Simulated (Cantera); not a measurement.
Input (Python, Cantera) and output of one run.

```python
import numpy as np
import cantera as ct

gas_names = """
    C CH CH2 CH3 CH2OH CH3O CH4 CH3OH CN CO CO2 COOH C2 C2H CHCO,ketyl C2H2,acetylene C2H2,vinylidene
    CH2CO,ketene C2H3,vinyl CH3CN CH3CO,acetyl C2H4 C2H4O,ethylen CH3CHO,ethanal CH3COOH (HCOOH)2 C2H5
    C2H6 CH3OCH3 C2H5OH CCN CNC C2N2 C2O C3 C3H3,propargyl C3H4,allene C3H4,propyne C3H4,cyclo-
    C3H5,allyl C3H6,propylene C3H6,cyclo- C3H6O C3H7,n-propyl C3H7,i-propyl C3H8 C3H8O,1propanol
    C3H8O,2propanol C3O2 C4 C4H2 C4H4,1,3-cyclo- C4H6,butadiene C4H6,2-butyne C4H6,cyclo- C4H8,1-butene
    C4H8,cis2-buten C4H8,tr2-butene C4H8,isobutene C4H8,cyclo- (CH3COOH)2 C4H9,n-butyl C4H9,i-butyl
    C4H9,s-butyl C4H9,t-butyl C4H10,isobutane C4H10,n-butane C4N2 C5 C5H6,1,3cyclo- C5H8,cyclo-
    C5H10,1-pentene C5H10,cyclo- C5H11,pentyl C5H11,t-pentyl C5H12,n-pentane C5H12,i-pentane
    CH3C(CH3)2CH3 C6H2 C6H5,phenyl C6H5O,phenoxy C6H6 C6H5OH,phenol C6H10,cyclo- C6H12,1-hexene
    C6H12,cyclo- C6H13,n-hexyl C7H7,benzyl C7H8 C7H8O,cresol C7H14,1-heptene C7H15,n-heptyl
    C7H16,n-heptane C8H8,styrene C8H10,ethylbenz C8H16,1-octene C8H17,n-octyl C8H18,isooctane
    C8H18,n-octane C9H19,n-nonyl C10H8,naphthale C10H21,n-decyl C12H9,o-bipheny C12H10,bipheny H HCN HCO
    HCCN HNC HNCO HNO HNO2 HNO3 HO2 H2 HCHO,formaldehy HCOOH H2O H2O2 N NCO NH NH2 NH3 NH2OH NO NO2 NO3
    N2 N2H2 N2H4 N2O O OH O2 O3 Pb PbO Pb2
""".split()
cond_names = """
    C(gr) C6H6(L) C7H8(L) C8H18(L),n-octa H2O(s) H2O(L) Pb(cr) Pb(L) PbO(rd) PbO(yw) PbO(L) PbO2(s)
    Pb3O4(s)
""".split()


def load(file, names, dense=False):
    # The tables refer to 1 bar. Condensed volumes are neglected.
    table = {s.name: s for s in ct.Species.list_from_file(file)}
    out = []
    for n in names:
        d = dict(table[n].input_data)
        d["thermo"] = dict(d["thermo"], **{"reference-pressure": 1e5})
        if dense:
            d["equation-of-state"] = {"model": "constant-volume", "density": "1e6 g/cm^3"}
        out.append(ct.Species.from_dict(d))
    return out


gas = ct.Solution(thermo="ideal-gas", species=load("nasa_gas.yaml", gas_names))
cond = {s.name: ct.Solution(thermo="fixed-stoichiometry", species=[s], name=s.name)
        for s in load("nasa_condensed.yaml", cond_names, dense=True)}
atoms = {
    'Pb': {'Pb': 1},
    'NH3': {'N': 1, 'H': 3},
    'CO': {'C': 1, 'O': 1},
}
top_T = {'C(gr)': 4500, 'Pb3O4(s)': 820}  # K; cautious upper limits of use, not melting points


def equilibrate(T, P, feed):
    n = {}
    for name, mol in feed.items():
        for a, k in atoms[name].items():
            n[a] = n.get(a, 0.0) + k * mol
    gas.TPX = T, P, n
    mass = sum(n.values()) * gas.mean_molecular_weight
    gas.equilibrate("TP")
    valid = [c for c in cond.values() if c.min_temp <= T <= top_T.get(c.name, c.max_temp)]
    mix = ct.Mixture([(gas, mass / gas.mean_molecular_weight)] + [(c, 0.0) for c in valid])
    mix.T, mix.P = T, P
    mix.equilibrate("TP", solver="vcs", rtol=1e-11, max_steps=5000)
    return mix


results = []
feed = {'Pb': 1, 'NH3': 17, 'CO': 24}  # mol
T = 973.15  # K
P = 130000  # Pa
mix = equilibrate(T, P, feed)
results.append((T, P, feed, dict(zip(mix.species_names, mix.species_moles))))
print(gas.report(threshold=1e-06))
for i in range(1, mix.n_phases):
    print(f"{mix.phase(i).name:16s} {mix.phase_moles(i):12.5e} mol")
```

Output:

```
       temperature   973.15 K
          pressure   1.3e+05 Pa
           density   0.28993 kg/m^3
  mean mol. weight   18.045 kg/kmol
   phase of matter   gas

                          1 kg             1 kmol
                     ---------------   ---------------
          enthalpy       -3.2366e+06       -5.8405e+07  J
   internal energy       -3.6849e+06       -6.6496e+07  J
           entropy             12147         2.192e+05  J/K
    Gibbs function       -1.5058e+07       -2.7172e+08  J
 heat capacity c_p            1947.6             35145  J/K
 heat capacity c_v            1486.8             26831  J/K

                      mass frac. Y      mole frac. X     chem. pot. / RT
                     ---------------   ---------------   ---------------
               CH4          0.022692          0.025525           -37.713
                CO           0.38756           0.24968           -40.316
               CO2           0.19761          0.081028           -79.147
                H2          0.043705           0.39121           -18.114
               H2O          0.078643          0.078776           -56.946
               NH3        8.7439e-05        9.2646e-05           -40.312
                N2           0.26962           0.17368            -26.28
                Pb        7.7534e-05        6.7526e-06           -9.8346
     [ +131 minor]        2.1075e-06        1.3347e-06

C(gr)             6.56994e+00 mol
Pb(L)             9.99670e-01 mol
PbO(yw)           0.00000e+00 mol
PbO2(s)           0.00000e+00 mol
```

Equilibrium computed with Cantera from the NASA thermochemical tables; the gas is ideal and each condensed phase is pure.
